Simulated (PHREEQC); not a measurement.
PHREEQC input (ion-association model, wateq4f.dat):

```
SOLUTION 1
  temp 25
  units mol/kgw
  pH 7 charge
  B 0.054
  F 0.0035
  Na 0.0089
  Cl 0.0054
END
```

Output (species under 1e-08 mol/kgw left out):

```
Initial solution 1.

-----------------------------Solution composition------------------------------

	Elements           Molality       Moles

	B                 5.400e-02   5.400e-02
	Cl                5.400e-03   5.400e-03
	F                 3.500e-03   3.500e-03
	Na                8.900e-03   8.900e-03

----------------------------Description of solution----------------------------

                                       pH  =   5.966      Charge balance
                                       pe  =   4.000
                        Activity of water  =   0.999
                 Ionic strength (mol/kgw)  =   8.887e-03
                       Mass of water (kg)  =   1.000e+00
                 Total alkalinity (eq/kg)  =   9.419e-14
                       Temperature (°C)  =  25.00
                  Electrical balance (eq)  =  -6.955e-13
 Percent error, 100*(Cat-|An|)/(Cat+|An|)  =  -0.00
                               Iterations  =   5
                                  Total H  = 1.111744e+02
                                  Total O  = 5.566819e+01

----------------------------Distribution of species----------------------------

                                               Log       Log       Log    mole V
   Species          Molality    Activity  Molality  Activity     Gamma  cm³/mol

   H+              1.179e-06   1.081e-06    -5.928    -5.966    -0.038      0.00
   OH-             1.022e-08   9.247e-09    -7.991    -8.034    -0.043     (0)
   H2O             5.551e+01   9.988e-01     1.744    -0.001     0.000     18.07
B             5.400e-02
   H3BO3           5.387e-02   5.398e-02    -1.269    -1.268     0.001     (0)
   BF(OH)3-        7.235e-05   6.529e-05    -4.141    -4.185    -0.045     (0)
   H2BO3-          3.184e-05   2.873e-05    -4.497    -4.542    -0.045     (0)
   BF2(OH)2-       2.550e-05   2.301e-05    -4.593    -4.638    -0.045     (0)
   BF3OH-          9.196e-08   8.298e-08    -7.036    -7.081    -0.045     (0)
Cl            5.400e-03
   Cl-             5.400e-03   4.888e-03    -2.268    -2.311    -0.043     (0)
F             3.500e-03
   F-              3.357e-03   3.038e-03    -2.474    -2.517    -0.043     (0)
   BF(OH)3-        7.235e-05   6.529e-05    -4.141    -4.185    -0.045     (0)
   BF2(OH)2-       2.550e-05   2.301e-05    -4.593    -4.638    -0.045     (0)
   NaF             1.407e-05   1.410e-05    -4.852    -4.851     0.001     (0)
   HF              4.917e-06   4.927e-06    -5.308    -5.307     0.001     (0)
   BF3OH-          9.196e-08   8.298e-08    -7.036    -7.081    -0.045     (0)
   HF2-            6.346e-08   5.743e-08    -7.197    -7.241    -0.043     (0)
Na            8.900e-03
   Na+             8.886e-03   8.065e-03    -2.051    -2.093    -0.042     (0)
   NaF             1.407e-05   1.410e-05    -4.852    -4.851     0.001     (0)

------------------------------Saturation indices-------------------------------

  Phase               SI** log IAP   log K(298 K,   1 atm)

  H2(g)           -19.93    -23.08   -3.15  H2
  H2O(g)           -1.51     -0.00    1.51  H2O
  Halite           -5.99     -4.40    1.58  NaCl
  O2(g)           -43.32    -46.22   -2.89  O2

**For a gas, SI = log10(fugacity). Fugacity = pressure * phi / 1 atm.
  For ideal gases, phi = 1.
```

No solid was allowed to form. Real BF4- forms and hydrolyses slowly; the run takes it at equilibrium. Rows of some solids may be left out of the saturation table. The pe isn't typed and stays at its default of 4, so the indices of metals, sulfur and redox gases mean little.
